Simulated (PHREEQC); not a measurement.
Solution (25 °C): 0.0058 mol CaSO4, 0.0016 mol NaF and 0.00022 mol Na2SO4 per kg of water. Closed to the air; pH follows from the charge balance.

All values are PHREEQC results (ion-association model, phreeqc.dat), not measurements.

**Question.** Give the saturation index SI = log(IAP/K) of Gypsum (CaSO4:2H2O), Fluorite (CaF2), before anything precipitates. Which could form?

**Answer.** Gypsum -0.56; Fluorite +2.31. Supersaturated: Fluorite. (pH 7.23.)
